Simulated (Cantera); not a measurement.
A Cantera script and what it prints.

```python
import numpy as np
import cantera as ct

gas_names = """
    N2 NH3 H
""".split()
cond_names = """
    NH4CL(a) NH4CL(b) Sr(a) Sr(b) Sr(L) SrCL2(a) SrCL2(b) SrCL2(L)
""".split()


# ... load() reads the species with a 1 bar reference pressure and builds the phases ...
species = {s.name: s for s in load("nasa_gas.yaml", gas_names) + load("nasa_condensed.yaml", cond_names)}
# Each term lists the table entries of one substance; the one whose range holds T is used.
reactions = {
    'N2(g) + 6 NH4Cl + 3 Sr = 8 NH3(g) + 3 SrCl2':
        [(-1, ['N2']), (-6, ['NH4CL(a)', 'NH4CL(b)']), (-3, ['Sr(a)', 'Sr(b)', 'Sr(L)']), (8, ['NH3']), (3, ['SrCL2(a)', 'SrCL2(b)', 'SrCL2(L)'])],
    '2 NH4Cl + Sr = 2 NH3(g) + 2 H(g) + SrCl2':
        [(-2, ['NH4CL(a)', 'NH4CL(b)']), (-1, ['Sr(a)', 'Sr(b)', 'Sr(L)']), (2, ['NH3']), (2, ['H']), (1, ['SrCL2(a)', 'SrCL2(b)', 'SrCL2(L)'])],
}


def pick(names, T):
    return next(species[n] for n in names if species[n].thermo.min_temp <= T <= species[n].thermo.max_temp)


results = []
for label, terms in reactions.items():
    print(label)
    print("     T/K   dH/kJ  dS/(J/K)   dG/kJ   log10 K")
    for T in [300, 400, 450, 500, 550, 600, 650]:
        used = [(nu, pick(names, T)) for nu, names in terms]
        dH = sum(nu * s.thermo.h(T) for nu, s in used) / 1e6
        dS = sum(nu * s.thermo.s(T) for nu, s in used) / 1e3
        dG = dH - T * dS / 1e3
        logK = -dG * 1e6 / (ct.gas_constant * T * np.log(10))
        results.append((label, T, dH, dS, dG, logK, [s.name for _, s in used]))
        print(f"{T:8g} {dH:8.1f} {dS:8.1f} {dG:8.1f} {logK:8.2f}")
```

Output:

```
N2(g) + 6 NH4Cl + 3 Sr = 8 NH3(g) + 3 SrCl2
     T/K   dH/kJ  dS/(J/K)   dG/kJ   log10 K
     300   -967.0    959.4  -1254.8   218.48
     400   -982.2    916.1  -1348.6   176.11
     450   -992.3    892.4  -1393.9   161.79
     500  -1020.8    830.5  -1436.0   150.01
     550  -1025.2    822.1  -1477.3   140.30
     600  -1030.5    812.9  -1518.2   132.17
     650  -1036.7    803.0  -1558.6   125.25
2 NH4Cl + Sr = 2 NH3(g) + 2 H(g) + SrCl2
     T/K   dH/kJ  dS/(J/K)   dG/kJ   log10 K
     300    144.3    484.8     -1.1     0.19
     400    141.9    478.0    -49.3     6.43
     450    139.8    473.0    -73.0     8.48
     500    131.5    454.9    -95.9    10.02
     550    131.2    454.3   -118.7    11.27
     600    130.5    453.2   -141.4    12.31
     650    129.5    451.5   -164.0    13.18
```

Standard-state values (1 bar) from the NASA 1993 polynomials, evaluated with Cantera. Condensed species are held in their standard states even where they would react or evaporate.
